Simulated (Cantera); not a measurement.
Cantera run:

```python
import numpy as np
import cantera as ct

gas_names = """
    C2H2,acetylene C2H6 CL TiCL3 H CH2CL2
""".split()
cond_names = """
    TiCL2(s) TiC(s) TiC(L) C(gr)
""".split()


def load(file, names, dense=False):
    # The tables refer to 1 bar. Condensed volumes are neglected.
    table = {s.name: s for s in ct.Species.list_from_file(file)}
    out = []
    for n in names:
        d = dict(table[n].input_data)
        d["thermo"] = dict(d["thermo"], **{"reference-pressure": 1e5})
        if dense:
            d["equation-of-state"] = {"model": "constant-volume", "density": "1e6 g/cm^3"}
        out.append(ct.Species.from_dict(d))
    return out


species = {s.name: s for s in load("nasa_gas.yaml", gas_names) + load("nasa_condensed.yaml", cond_names)}
# Each term lists the table entries of one substance; the one whose range holds T is used.
reactions = {
    '4 TiCl2 + 3 C2H2(g) = C2H6(g) + 8 Cl(g) + 4 TiC':
        [(-4, ['TiCL2(s)']), (-3, ['C2H2,acetylene']), (1, ['C2H6']), (8, ['CL']), (4, ['TiC(s)', 'TiC(L)'])],
    'C + 2 TiCl3(g) + 2 H(g) = 2 TiCl2 + CH2Cl2(g)':
        [(-1, ['C(gr)']), (-2, ['TiCL3']), (-2, ['H']), (2, ['TiCL2(s)']), (1, ['CH2CL2'])],
}


def pick(names, T):
    return next(species[n] for n in names if species[n].thermo.min_temp <= T <= species[n].thermo.max_temp)


results = []
for label, terms in reactions.items():
    print(label)
    print("     T/K   dH/kJ  dS/(J/K)   dG/kJ   log10 K")
    for T in [300, 448, 548, 648, 748, 848, 948, 1048, 1148, 1248]:
        used = [(nu, pick(names, T)) for nu, names in terms]
        dH = sum(nu * s.thermo.h(T) for nu, s in used) / 1e6
        dS = sum(nu * s.thermo.s(T) for nu, s in used) / 1e3
        dG = dH - T * dS / 1e3
        logK = -dG * 1e6 / (ct.gas_constant * T * np.log(10))
        results.append((label, T, dH, dS, dG, logK, [s.name for _, s in used]))
        print(f"{T:8g} {dH:8.1f} {dS:8.1f} {dG:8.1f} {logK:8.2f}")
```

It prints:

```
4 TiCl2 + 3 C2H2(g) = C2H6(g) + 8 Cl(g) + 4 TiC
     T/K   dH/kJ  dS/(J/K)   dG/kJ   log10 K
     300   1527.4    695.3   1318.8  -229.62
     448   1521.4    678.8   1217.3  -141.93
     548   1518.4    672.8   1149.7  -109.59
     648   1515.9    668.5   1082.7   -87.27
     748   1513.2    664.7   1016.0   -70.95
     848   1510.1    660.9    949.7   -58.50
     948   1506.4    656.7    883.8   -48.70
    1048   1502.2    652.5    818.4   -40.79
    1148   1497.4    648.1    753.4   -34.28
    1248   1491.9    643.5    688.8   -28.83
C + 2 TiCl3(g) + 2 H(g) = 2 TiCl2 + CH2Cl2(g)
     T/K   dH/kJ  dS/(J/K)   dG/kJ   log10 K
     300   -483.7   -423.9   -356.6    62.08
     448   -484.3   -425.6   -293.7    34.24
     548   -484.4   -425.7   -251.1    23.93
     648   -484.0   -425.1   -208.6    16.81
     748   -483.1   -423.8   -166.1    11.60
     848   -481.7   -422.0   -123.8     7.63
     948   -479.8   -419.9    -81.7     4.50
    1048   -477.3   -417.4    -39.9     1.99
    1148   -474.3   -414.6      1.7    -0.08
    1248   -470.8   -411.7     43.1    -1.80
```

Standard-state values (1 bar) from the NASA 1993 polynomials, evaluated with Cantera. TiC: taken at fixed stoichiometry. Condensed species are held in their standard states even where they would react or evaporate.
